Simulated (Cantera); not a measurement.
Input: 1 mol acetone, 0.65 mol H2, at 2925 K and 100 Torr.

Cantera equilibrium calculation (NASA polynomials, part measured and part estimated; ideal gas, pure solids and liquids). Candidate condensed phases: C, C6H6, C7H8, C8H18, H2O; 110 gas species. The feed counts by its element totals alone. The numbers say what is thermodynamically allowed, not how fast it happens.

Base state: H2 0.533, H 0.249, CO 0.188, C2H2 (acetylene) 0.0265, C2H 0.00191, C3 0.00103, C4H2 0.000550, C 0.000183 (mole fractions); condensed: C(graphite).

Task: What changes in the equilibrium state with this change: pressure from 100 Torr to 33800 Torr?

Result: 
```
species            before    after
----------------  -------  -------
H2                  0.533    0.730
CO                  0.188    0.214
C2H2 (acetylene)   0.0265   0.0363
H                   0.249   0.0159
CH4               3.20e-6  0.00203
C3H4 (propyne)    4.80e-8  3.04e-5
C(graphite), mol     1.67     1.63
```
The ideal-gas law is rough above about 30 bar.
